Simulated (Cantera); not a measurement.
Input: 1 mol CF4, 0.018 mol HCl, equilibrated at 2350 K and 1000 Pa.

These are equilibrium values from Cantera (NASA tables, ideal gas, pure condensed phases), not measurements of a reactor. Candidate condensed phases: C, C6H6, C7H8, C8H18; 118 gas species. Gases not in the tables: C2F6 and larger saturated fluorocarbons. Rates play no part.

Task: What is the equilibrium state?

Result: 
- x(F) = 0.543
- x(CF2) = 0.265
- x(CF4) = 0.161
- x(CF3) = 0.0124
- x(HF) = 0.00794
- x(Cl) = 0.00792
- x(CF) = 0.00281
- x(ClF) = 1.37e-5
- x(C2F2) = 3.68e-6
- gas amount = 2.267 mol
- log10 activity of C(graphite) (absent) = -0.59
